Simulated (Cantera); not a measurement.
What does this Cantera script print?

```python
import numpy as np
import cantera as ct

gas_names = [...]  # 139 gases of nasa_gas.yaml made of C, H, N, O, Ti
cond_names = """
    C(gr) C6H6(L) C7H8(L) C8H18(L),n-octa H2O(s) H2O(L) Ti(a) Ti(b) Ti(L) TiC(s) TiC(L) TiN(s) TiN(L)
    TiO(a) TiO(b) TiO(L) TiO2(ru) TiO2(L) Ti2O3(a) Ti2O3(b) Ti2O3(L) Ti3O5(a) Ti3O5(b) Ti3O5(L) Ti4O7(s)
    Ti4O7(L)
""".split()


# ... load() reads the species with a 1 bar reference pressure and builds the phases ...
atoms = {
    'Ti(NMe2)4': {'Ti': 1, 'C': 8, 'H': 24, 'N': 4},
    'H2O': {'H': 2, 'O': 1},
}
top_T = {'C(gr)': 4500}  # K; cautious upper limits of use, not melting points


# ... equilibrate(T, P, feed) seeds the gas with the atoms and calls Mixture.equilibrate('TP', solver="vcs", rtol=1e-11, max_steps=5000) ...
results = []
feed = {'Ti(NMe2)4': 1, 'H2O': 1.3}  # mol
P = 1333.22  # Pa
for T in [1073, 1173, 1273, 1373, 1473, 1573, 1673, 1773, 1873, 1973, 2073, 2173]:
    mix = equilibrate(T, P, feed)
    results.append((T, P, feed, dict(zip(mix.species_names, mix.species_moles))))

top = {s: max(r[3][s] / sum(r[3][g] for g in gas_names) for r in results) for s in gas_names}
cols = sorted((s for s in top if top[s] > 0.001), key=lambda s: -top[s])[:9]
seen = [c for c in cond_names if any(r[3].get(c, 0) > 1e-12 for r in results)]
print("log10 of partial pressures in bar; condensed amounts in mol")
print(f"{'T/K':>10s}" + "".join(f"{s[:9]:>10s}" for s in cols + seen))
for T, P, feed, n in results:
    ng = sum(n[g] for g in gas_names)
    print(f"{T:10.4g}" + "".join(f"{np.log10(max(n[s] / ng * P / 1e5, 1e-99)):10.3f}" for s in cols)
          + "".join(f"{n.get(c, 0):10.4g}" for c in seen))
```

Output:

```
log10 of partial pressures in bar; condensed amounts in mol
       T/K        H2        N2        CO         H       HCN C2H2,acet     C(gr)    TiC(s)    TiN(s)  Ti4O7(s)
      1073    -1.947    -2.850    -3.204    -8.827    -7.211   -10.091     7.258         0     0.678   0.08049
      1173    -1.958    -2.906    -2.968    -7.908    -6.693    -9.171     6.697         0         1         0
      1273    -1.958    -2.906    -2.968    -7.126    -6.229    -8.388     6.698         0         1         0
      1373    -1.958    -2.906    -2.968    -6.457    -5.833    -7.721     6.697         0         1         0
      1473    -1.971    -2.795    -2.981    -5.884    -5.443    -7.158     5.695         1         0         0
      1573    -1.972    -2.795    -2.981    -5.377    -5.146    -6.657      5.69         1         0         0
      1673    -1.972    -2.796    -2.981    -4.930    -4.886    -6.216     5.682         1         0         0
      1773    -1.973    -2.798    -2.982    -4.532    -4.655    -5.827     5.668         1         0         0
      1873    -1.975    -2.800    -2.982    -4.178    -4.451    -5.480     5.645         1         0         0
      1973    -1.978    -2.804    -2.984    -3.859    -4.269    -5.171     5.612         1         0         0
      2073    -1.984    -2.810    -2.986    -3.572    -4.108    -4.895     5.563         1         0         0
      2173    -1.993    -2.819    -2.989    -3.313    -3.965    -4.649     5.495         1         0         0
```

Method: chemical equilibrium by Gibbs-energy minimisation in Cantera with the NASA 1993 tables (ideal gas, pure condensed phases). The feed counts by its element totals alone. Mutual solubility and eutectic melting of coexisting phases are not modelled. TiN, TiC: taken at fixed stoichiometry. Condensed phases not in the tables: Magnéli phases beyond Ti4O7, solid solutions among these carbides, nitrides and lower oxides.
